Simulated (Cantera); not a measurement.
Feed: 1 mol Ti, 0.12 mol H2O, 8.5 mol N2, 0.029 mol O2, held at 10.0 Torr.

Equilibrium computed with Cantera from the NASA thermochemical tables; the gas is ideal and each condensed phase is pure. Candidate condensed phases: H2O, Ti, TiN, TiO, TiO2, Ti2O3, Ti3O5, Ti4O7; 27 gas species. Mutual solubility and eutectic melting of coexisting phases are not modelled. TiN: taken at fixed stoichiometry. Kinetics and transport are ignored. All values below are at 1500 K.

Base state: N2 0.985, H2 0.0147, H 1.85e-5 (mole fractions); condensed: TiN(s) + Ti3O5(s).

### Question
What changes in the equilibrium state with this change: Ti replaced by Fe?

### Answer
| species | before | after |
|---|---|---|
| N2 | 0.985 | 0.986 |
| H2 | 0.0147 | 0.00981 |
| H2O | 7.45e-6 | 0.00411 |
| Fe | 0 | 1.13e-5 |
| H | 1.85e-5 | 1.51e-5 |
| TiN(s), mol | 0.893 | 0 |
| Ti3O5(s), mol | 0.0356 | 0 |
| Fe(γ), mol | 0 | 0.857 |
| FeO(s), mol | 0 | 0.143 |
The tables' stoichiometric FeO is somewhat more stable than real wüstite, so its field is too wide. FeO: taken at fixed stoichiometry. Further candidate phases: Fe, FeO, Fe(OH)2, Fe(OH)3, Fe2O3, Fe3O4.
